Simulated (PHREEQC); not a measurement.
Predominance of Mn at 25 °C: total Mn 3e-05 mol/kgw, Cl 0.0056, in an inert sodium salt; pH is set by adding NaOH or an inert acid, and the ionic strength runs from 0.027 to 0.43 mol/kgw over the map. No CO2 enters from the air. The second axis is log10 of total C(4) in mol/kgw; Mn is present as Mn(2), closed to oxygen. Solids allowed: Rhodochrosite, Pyrochroite. Others were left out.  Each point names the form that holds most of the Mn.

Equilibrium calculation in PHREEQC: ion-association model, wateq4f.dat.

```
log total C(4) | pH from 2 to 12 in steps of 0.83
    -1 | 1 1 1 1 1 4 2 2 2 2 2 2 2
  -1.5 | 1 1 1 1 1 1 2 2 2 2 2 2 2
    -2 | 1 1 1 1 1 1 2 2 2 2 2 2 3
  -2.5 | 1 1 1 1 1 1 2 2 2 2 2 2 3
    -3 | 1 1 1 1 1 1 1 2 2 2 2 2 3
  -3.5 | 1 1 1 1 1 1 1 1 2 2 2 2 3
    -4 | 1 1 1 1 1 1 1 1 2 2 2 3 3
  -4.5 | 1 1 1 1 1 1 1 1 1 2 2 3 3
    -5 | 1 1 1 1 1 1 1 1 1 1 3 3 3
  -5.5 | 1 1 1 1 1 1 1 1 1 1 3 3 3
    -6 | 1 1 1 1 1 1 1 1 1 1 3 3 3
  -6.5 | 1 1 1 1 1 1 1 1 1 1 3 3 3
    -7 | 1 1 1 1 1 1 1 1 1 1 3 3 3
```

Key: 1 = Mn+2, 2 = Rhodochrosite (solid), 3 = Pyrochroite (solid), 4 = MnHCO3+.

Phases and species missing from the database can't appear, and slow reactions may keep a real system off this map.
